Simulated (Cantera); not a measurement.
Cantera with NASA thermochemical tables; ideal gases at 1 bar, condensed phases pure. Values are per mole of reaction as written; species without (g) are pure solids or liquids, kept so even where they would boil at 1 bar. TiO: taken at fixed stoichiometry.

TiO + TiCl₄(g) = TiOCl₂(g) + TiCl₂

| T (K) | ΔH° (kJ) | ΔS° (J/K) | ΔG° (kJ) | log10 K |
|---|---|---|---|---|
| 300 | … | … | … | … |
| 650 | 246.0 | 21.5 | 232.0 | -18.65 |
| 800 | … | … | … | … |
| 950 | 246.6 | 22.3 | 225.4 | -12.40 |
| 1100 | … | … | … | … |
| 1250 | 247.1 | 22.8 | 218.7 | -9.14 |

Question: What belongs in the gaps?

Answer: 
- 300, ΔH° (kJ): 244.8
- 300, ΔS° (J/K): 18.7
- 300, ΔG° (kJ): 239.2
- 300, log10 K: -41.65
- 800, ΔH° (kJ): 246.3
- 800, ΔS° (J/K): 22.0
- 800, ΔG° (kJ): 228.8
- 800, log10 K: -14.94
- 1100, ΔH° (kJ): 246.9
- 1100, ΔS° (J/K): 22.5
- 1100, ΔG° (kJ): 222.1
- 1100, log10 K: -10.55
